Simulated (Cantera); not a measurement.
Input: 1 mol CCl4, 0.23 mol H2, equilibrated at 2850 K and 750 Torr.

These are equilibrium values from Cantera (NASA tables, ideal gas, pure condensed phases), not measurements of a reactor. Candidate condensed phases: C, C6H6, C7H8, C8H18; 91 gas species. The tables' values for CCl are old estimates; treat these amounts as uncertain. Kinetics and transport are ignored.

Base state: Cl 0.869, HCl 0.115, Cl2 0.0142, H 0.000865, C2Cl2 0.000403, C2HCl 8.55e-5, H2 7.90e-5, CCl2 6.46e-5 (mole fractions); condensed: C(graphite).

Problem. What changes in the equilibrium state with this change: H2 from 0.23 to 0.73 mol?

Solution. 
| species | before | after |
|---|---|---|
| Cl | 0.869 | 0.628 |
| HCl | 0.115 | 0.359 |
| Cl2 | 0.0142 | 0.00740 |
| H2 | 7.90e-5 | 0.00146 |
| C2H2 (acetylene) | 3.11e-6 | 5.74e-5 |
| C2H | 4.65e-6 | 2.00e-5 |
| C(graphite), mol | 0.995 | 0.995 |

Problem. What changes in the equilibrium state with this change: temperature from 2850 K to 2250 K?

Solution. 
| species | before | after |
|---|---|---|
| Cl | 0.869 | 0.701 |
| Cl2 | 0.0142 | 0.165 |
| HCl | 0.115 | 0.134 |
| C3 | 5.78e-5 | 6.50e-9 |
| C | 1.13e-5 | 3.64e-9 |
| H | 0.000865 | 7.63e-6 |
| C(graphite), mol | 0.995 | 0.997 |

Problem. What changes in the equilibrium state with this change: H2 from 0.23 to 0.32 mol?

Solution. 
```json
[
 {"species": "Cl", "before": "0.869", "after": "0.825"},
 {"species": "HCl", "before": "0.115", "after": "0.160"},
 {"species": "Cl2", "before": "0.0142", "after": "0.0128"},
 {"species": "H2", "before": "7.90e-5", "after": "0.000169"},
 {"species": "H", "before": "0.000865", "after": "0.00126"},
 {"species": "C2HCl", "before": "8.55e-5", "after": "0.000119"},
 {"species": "CCl2", "before": "6.46e-5", "after": "5.82e-5"},
 {"species": "C(graphite), mol", "before": "0.995", "after": "0.995"}
]
```
